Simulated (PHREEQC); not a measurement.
Solution (20 °C): 0.0065 mol/kgw SrCl2, 0.036 mol/kgw Na2SO4 and 0.00033 mol/kgw KCl. Closed to the air; pH follows from the charge balance.

Model: ion-association model, phreeqc.dat, run in PHREEQC.

Each row changes one thing in this solution. No solid was allowed to form.

```json
[
 {"case": "as made", "pH": "7.21", "ionic strength (mol/kgw)": "0.110"},
 {"case": "KCl left out", "pH": "7.21", "ionic strength (mol/kgw)": "0.109"},
 {"case": "Na2SO4 left out", "pH": "7.07", "ionic strength (mol/kgw)": "[?]"},
 {"case": "KCl from 0.00033 to 6.6e-05 mol/kgw", "pH": "7.21", "ionic strength (mol/kgw)": "0.109"},
 {"case": "0.0025 mol/kgw HCl added", "pH": "[?]", "ionic strength (mol/kgw)": "0.110"},
 {"case": "diluted 100-fold with water", "pH": "7.09", "ionic strength (mol/kgw)": "[?]"},
 {"case": "SrCl2 left out", "pH": "7.23", "ionic strength (mol/kgw)": "0.100"}
]
```

Task: What belongs in the gaps?

Result: 
- Na2SO4 left out, ionic strength (mol/kgw): 0.0198
- 0.0025 mol/kgw HCl added, pH: 2.98
- diluted 100-fold with water, ionic strength (mol/kgw): 0.00126

Some of these states are supersaturated (in Celestite, for instance).
